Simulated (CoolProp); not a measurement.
A single-stage vapour-compression cycle with the fluid: evaporating at 297.15 K (dew point), condensing at 328.15 K (bubble point), superheat 8 K, subcooling 0 K, compressor efficiency 0.75, no pressure losses. The same conditions are run with several fluids, on thermodynamics alone (safety and materials aside).

Model: reference Helmholtz-energy equation of state of each fluid (sulfur dioxide: Gao 2016; R125: Lemmon 2005; isopentane: Lemmon 2006; R227EA: Lemmon 2016; dimethyl ether: Wu 2011; R245ca: Zhou 2016), in CoolProp.

```json
[
 {"fluid": "sulfur dioxide", "cooling COP": "[?]", "pressure ratio": "2.55", "discharge temperature (K)": "387.1", "refrigerating effect (kJ/kg)": "319", "volumetric capacity (kJ/m³)": "3250"},
 {"fluid": "R125", "cooling COP": "[?]", "pressure ratio": "2.12", "discharge temperature (K)": "[?]", "refrigerating effect (kJ/kg)": "71.5", "volumetric capacity (kJ/m³)": "5860"},
 {"fluid": "isopentane", "cooling COP": "6.33", "pressure ratio": "2.68", "discharge temperature (K)": "334.1", "refrigerating effect (kJ/kg)": "287", "volumetric capacity (kJ/m³)": "750"},
 {"fluid": "R227EA", "cooling COP": "5.56", "pressure ratio": "2.36", "discharge temperature (K)": "[?]", "refrigerating effect (kJ/kg)": "81.0", "volumetric capacity (kJ/m³)": "2720"},
 {"fluid": "dimethyl ether", "cooling COP": "6.16", "pressure ratio": "2.25", "discharge temperature (K)": "[?]", "refrigerating effect (kJ/kg)": "337", "volumetric capacity (kJ/m³)": "3920"},
 {"fluid": "R245ca", "cooling COP": "6.32", "pressure ratio": "2.92", "discharge temperature (K)": "336.9", "refrigerating effect (kJ/kg)": "169", "volumetric capacity (kJ/m³)": "890"}
]
```

**Question.** Fill in the missing entries.

**Answer.** 
- sulfur dioxide, cooling COP: 6.29
- R125, cooling COP: 4.55
- R125, discharge temperature (K): 341.1
- R227EA, discharge temperature (K): 331.6
- dimethyl ether, discharge temperature (K): 349.3
